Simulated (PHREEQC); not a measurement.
PHREEQC input (ion-association model, wateq4f.dat):

```
SOLUTION 1
  temp 20
  units mol/kgw
  pH 7 charge
  N(5) 0.2407
  Ag 0.24
  Zn 0.00035
END
```

Output (species under 1e-12 mol/kgw left out):

```
Initial solution 1.

-----------------------------Solution composition------------------------------

	Elements           Molality       Moles

	Ag                2.400e-01   2.400e-01
	N(5)              2.407e-01   2.407e-01
	Zn                3.500e-04   3.500e-04

----------------------------Description of solution----------------------------

                                       pH  =   6.323      Charge balance
                                       pe  =   4.000
                        Activity of water  =   0.992
                 Ionic strength (mol/kgw)  =   2.282e-01
                       Mass of water (kg)  =   1.000e+00
                 Total alkalinity (eq/kg)  =   1.765e-13
                       Temperature (°C)  =  20.00
                  Electrical balance (eq)  =   4.018e-12
 Percent error, 100*(Cat-|An|)/(Cat+|An|)  =   0.00
                               Iterations  =   4
                                  Total H  = 1.110124e+02
                                  Total O  = 5.622832e+01

----------------------------Distribution of species----------------------------

                                               Log       Log       Log    mole V
   Species          Molality    Activity  Molality  Activity     Gamma  cm³/mol

   H+              5.987e-07   4.753e-07    -6.223    -6.323    -0.100      0.00
   OH-             2.030e-08   1.417e-08    -7.692    -7.849    -0.156     (0)
   H2O             5.551e+01   9.920e-01     1.744    -0.003     0.000     18.05
Ag            2.400e-01
   Ag+             2.272e-01   1.688e-01    -0.644    -0.773    -0.129     (0)
   AgNO3           1.282e-02   1.351e-02    -1.892    -1.869     0.023     (0)
   AgOH            3.344e-07   3.524e-07    -6.476    -6.453     0.023     (0)
N(5)          2.407e-01
   NO3-            2.279e-01   1.561e-01    -0.642    -0.807    -0.164     (0)
   AgNO3           1.282e-02   1.351e-02    -1.892    -1.869     0.023     (0)
Zn            3.500e-04
   Zn+2            3.498e-04   1.110e-04    -3.456    -3.955    -0.498     (0)
   ZnOH+           2.325e-07   1.728e-07    -6.634    -6.763    -0.129     (0)
   Zn(OH)2         5.778e-09   6.090e-09    -8.238    -8.215     0.023     (0)

------------------------------Saturation indices-------------------------------

  Phase               SI** log IAP   log K(293 K,   1 atm)

  Ag2O             -1.61     11.10   12.71  Ag2O
  AgMetal           9.05     -4.77  -13.83  Ag
  H2(g)           -20.65    -23.77   -3.13  H2
  H2O(g)           -1.65     -0.00    1.64  H2O
  O2(g)           -43.63    -46.48   -2.85  O2
  Zincite(c)       -2.73      8.69   11.41  ZnO
  Zn(NO3)2:6H2O    -8.96     -5.59    3.37  Zn(NO3)2:6H2O
  Zn(OH)2-a        -3.77      8.68   12.45  Zn(OH)2
  Zn(OH)2-b        -3.07      8.68   11.75  Zn(OH)2
  Zn(OH)2-c        -3.52      8.68   12.20  Zn(OH)2
  Zn(OH)2-e        -2.82      8.68   11.50  Zn(OH)2
  Zn(OH)2-g        -3.03      8.68   11.71  Zn(OH)2
  ZnMetal         -38.17    -11.95   26.22  Zn
  ZnO(a)           -2.62      8.69   11.31  ZnO

**For a gas, SI = log10(fugacity). Fugacity = pressure * phi / 1 atm.
  For ideal gases, phi = 1.
```

This is a speciation only: nothing precipitates in the calculation. Rows of some solids may be left out of the saturation table. The pe isn't typed and stays at its default of 4, so the indices of metals, sulfur and redox gases mean little.
